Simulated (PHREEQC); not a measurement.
Part of a PHREEQC output (ion-association model, wateq4f.dat) (species under 1e-09 mol/kgw left out):

```
Initial solution 1.

-----------------------------Solution composition------------------------------

	Elements           Molality       Moles

	Al                1.500e-03   1.500e-03
	C(4)              3.300e-04   3.300e-04
	K                 2.100e-02   2.100e-02
	N(5)              4.500e-03   4.500e-03

----------------------------Description of solution----------------------------

                                       pH  =  11.780      Charge balance
                                       pe  =   4.000
                        Activity of water  =   0.999
                 Ionic strength (mol/kgw)  =   2.132e-02
                       Mass of water (kg)  =   1.000e+00
                 Total alkalinity (eq/kg)  =   2.100e-02
                       Total CO2 (mol/kg)  =   3.300e-04
                       Temperature (°C)  =  35.00
                  Electrical balance (eq)  =  -2.429e-17
 Percent error, 100*(Cat-|An|)/(Cat+|An|)  =  -0.00
                               Iterations  =  12
                                  Total H  = 1.110328e+02
                                  Total O  = 5.554105e+01

----------------------------Distribution of species----------------------------

                                               Log       Log       Log    mole V
   Species          Molality    Activity  Molality  Activity     Gamma  cm³/mol

   OH-             1.435e-02   1.236e-02    -1.843    -1.908    -0.065     (0)
   H2O             5.551e+01   9.993e-01     1.744    -0.000     0.000     18.12
Al            1.500e-03
   Al(OH)4-        1.500e-03   1.300e-03    -2.824    -2.886    -0.062     (0)
C(4)          3.300e-04
   CO3-2           3.237e-04   1.860e-04    -3.490    -3.731    -0.241     (0)
   HCO3-           6.342e-06   5.521e-06    -5.198    -5.258    -0.060     (0)
K             2.100e-02
   K+              2.100e-02   1.810e-02    -1.678    -1.742    -0.065     (0)
N(5)          4.500e-03
   NO3-            4.500e-03   3.863e-03    -2.347    -2.413    -0.066     (0)

------------------------------Saturation indices-------------------------------

  Phase               SI** log IAP   log K(308 K,   1 atm)

  Al(OH)3(a)       -3.17      7.00   10.17  Al(OH)3
  Boehmite         -0.92      7.00    7.91  AlOOH
  CO2(g)           -9.15    -10.73   -1.58  CO2
  Diaspore          0.71      7.00    6.29  AlOOH
  Gibbsite         -0.57      7.00    7.57  Al(OH)3
  H2(g)           -31.56    -34.75   -3.19  H2
  H2O(g)           -1.26     -0.00    1.26  H2O
  O2(g)           -16.80    -19.76   -2.96  O2

**For a gas, SI = log10(fugacity). Fugacity = pressure * phi / 1 atm.
  For ideal gases, phi = 1.
```

**Question.** What share of the C does its main species hold, and what mean charge does dissolved C carry?

**Answer.** CO3-2 holds 98 % of the C; over all its species the charge per C is -1.98.

No solid was allowed to form. Rows of some solids may be left out of the saturation table. The pe isn't typed and stays at its default of 4, so the indices of metals, sulfur and redox gases mean little. Solids whose constants lack an enthalpy keep their 25 °C log K in the table.
